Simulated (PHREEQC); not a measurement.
PHREEQC input (ion-association model, phreeqc.dat):

```
SOLUTION 1
  temp 20
  units mmol/kgw
  pH 7 charge
  S(6) 45
  Zn 45
  Cl 0.52
  Na 0.52
END
```

Output (species under 1e-10 mol/kgw left out):

```
Initial solution 1.

-----------------------------Solution composition------------------------------

	Elements           Molality       Moles

	Cl                5.200e-04   5.200e-04
	Na                5.200e-04   5.200e-04
	S(6)              4.500e-02   4.500e-02
	Zn                4.500e-02   4.500e-02

----------------------------Description of solution----------------------------

                                       pH  =   5.681      Charge balance
                                       pe  =   4.000
    Specific Conductance (µS/cm,  20°C)  = 3862
                        Density (g/cm³)  =   1.00543
                               Volume (L)  =   1.00186
                        Activity of water  =   0.999
                 Ionic strength (mol/kgw)  =   1.001e-01
                       Mass of water (kg)  =   1.000e+00
                 Total alkalinity (eq/kg)  =   9.897e-18
                       Temperature (°C)  =  20.00
                  Electrical balance (eq)  =   5.062e-15
 Percent error, 100*(Cat-|An|)/(Cat+|An|)  =   0.00
                               Iterations  =  12
                                  Total H  = 1.110124e+02
                                  Total O  = 5.568622e+01

----------------------------Distribution of species----------------------------

                                               Log       Log       Log    mole V
   Species          Molality    Activity  Molality  Activity     Gamma  cm³/mol

   H+              2.522e-06   2.085e-06    -5.598    -5.681    -0.083      0.00
   OH-             4.298e-09   3.280e-09    -8.367    -8.484    -0.117     -3.96
   H2O             5.551e+01   9.988e-01     1.744    -0.001     0.000     18.05
Cl            5.200e-04
   Cl-             5.096e-04   3.915e-04    -3.293    -3.407    -0.115     18.16
   ZnCl+           1.030e-05   7.940e-06    -4.987    -5.100    -0.113    -19.34
   ZnOHCl          5.724e-08   5.857e-08    -7.242    -7.232     0.010     (0)
   ZnCl2           3.116e-09   3.189e-09    -8.506    -8.496     0.010    112.53
Na            5.200e-04
   Na+             5.003e-04   3.936e-04    -3.301    -3.405    -0.104     -1.37
   NaSO4-          1.971e-05   1.556e-05    -4.705    -4.808    -0.103     16.40
S(6)          4.500e-02
   SO4-2           2.170e-02   8.148e-03    -1.664    -2.089    -0.425     14.82
   ZnSO4           1.692e-02   1.732e-02    -1.772    -1.762     0.010     22.58
   Zn(SO4)2-2      3.176e-03   1.193e-03    -2.498    -2.923    -0.425    -15.78
   NaSO4-          1.971e-05   1.556e-05    -4.705    -4.808    -0.103     16.40
   HSO4-           1.896e-06   1.484e-06    -5.722    -5.829    -0.106     40.16
Zn            4.500e-02
   Zn+2            2.489e-02   9.429e-03    -1.604    -2.026    -0.421    -24.37
   ZnSO4           1.692e-02   1.732e-02    -1.772    -1.762     0.010     22.58
   Zn(SO4)2-2      3.176e-03   1.193e-03    -2.498    -2.923    -0.425    -15.78
   ZnCl+           1.030e-05   7.940e-06    -4.987    -5.100    -0.113    -19.34
   ZnOH+           4.303e-06   3.368e-06    -5.366    -5.473    -0.106     (0)
   ZnOHCl          5.724e-08   5.857e-08    -7.242    -7.232     0.010     (0)
   Zn(OH)2         2.663e-08   2.725e-08    -7.575    -7.565     0.010     (0)
   ZnCl2           3.116e-09   3.189e-09    -8.506    -8.496     0.010    112.53

------------------------------Saturation indices-------------------------------

  Phase               SI** log IAP   log K(293 K,   1 atm)

  H2(g)           -19.40    -22.49   -3.09  H2
  H2O(g)           -1.63     -0.00    1.63  H2O
  Halite           -8.38     -6.81    1.57  NaCl
  O2(g)           -46.19    -49.04   -2.85  O2
  Zn(OH)2(e)       -2.16      9.34   11.50  Zn(OH)2

**For a gas, SI = log10(fugacity). Fugacity = pressure * phi / 1 atm.
  For ideal gases, phi = 1.
```

This is a speciation only: nothing precipitates in the calculation. Rows of some solids may be left out of the saturation table. The pe isn't typed and stays at its default of 4, so the indices of metals, sulfur and redox gases mean little. The printed conductance leaves out ions that have no diffusion coefficient in the database.
